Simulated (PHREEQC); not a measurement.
Part of a PHREEQC output (ion-association model, wateq4f.dat) (species under 1e-09 mol/kgw left out):

```
Initial solution 1.

-----------------------------Solution composition------------------------------

	Elements           Molality       Moles

	Li                1.380e+00   1.380e+00
	S(6)              2.290e+00   2.290e+00

----------------------------Description of solution----------------------------

                                       pH  =   0.083      Charge balance
                                       pe  =   4.000
                        Activity of water  =   0.920
                 Ionic strength (mol/kgw)  =   2.586e+00
                       Mass of water (kg)  =   1.000e+00
                 Total alkalinity (eq/kg)  =  -3.200e+00
                       Temperature (°C)  =  25.00
                  Electrical balance (eq)  =   8.882e-16
 Percent error, 100*(Cat-|An|)/(Cat+|An|)  =   0.00
                               Iterations  =  11
                                  Total H  = 1.142124e+02
                                  Total O  = 6.466622e+01

----------------------------Distribution of species----------------------------

                                               Log       Log       Log    mole V
   Species          Molality    Activity  Molality  Activity     Gamma  cm³/mol

   H+              1.146e+00   8.253e-01     0.059    -0.083    -0.143      0.00
   H2O             5.551e+01   9.196e-01     1.744    -0.036     0.000     18.07
Li            1.380e+00
   Li+             1.292e+00   8.213e-01     0.111    -0.085    -0.197     (0)
   LiSO4-          8.813e-02   5.246e-02    -1.055    -1.280    -0.225     (0)
S(6)          2.290e+00
   HSO4-           2.054e+00   1.174e+00     0.313     0.070    -0.243     (0)
   SO4-2           1.478e-01   1.463e-02    -0.830    -1.835    -1.004     (0)
   LiSO4-          8.813e-02   5.246e-02    -1.055    -1.280    -0.225     (0)

------------------------------Saturation indices-------------------------------

  Phase               SI** log IAP   log K(298 K,   1 atm)

  H2(g)            -8.17    -11.32   -3.15  H2
  H2O(g)           -1.55     -0.04    1.51  H2O
  O2(g)           -66.93    -69.82   -2.89  O2

**For a gas, SI = log10(fugacity). Fugacity = pressure * phi / 1 atm.
  For ideal gases, phi = 1.
```

Q: What share of the S does its main species hold, and what mean charge does dissolved S carry?

A: HSO4- holds 90 % of the S; over all its species the charge per S is -1.06.

Precipitation was switched off in this run. The ionic strength is past about 0.7 mol/kgw, beyond the range of this activity model, so the values are rough. Rows of some solids may be left out of the saturation table. The pe isn't typed and stays at its default of 4, so the indices of metals, sulfur and redox gases mean little.
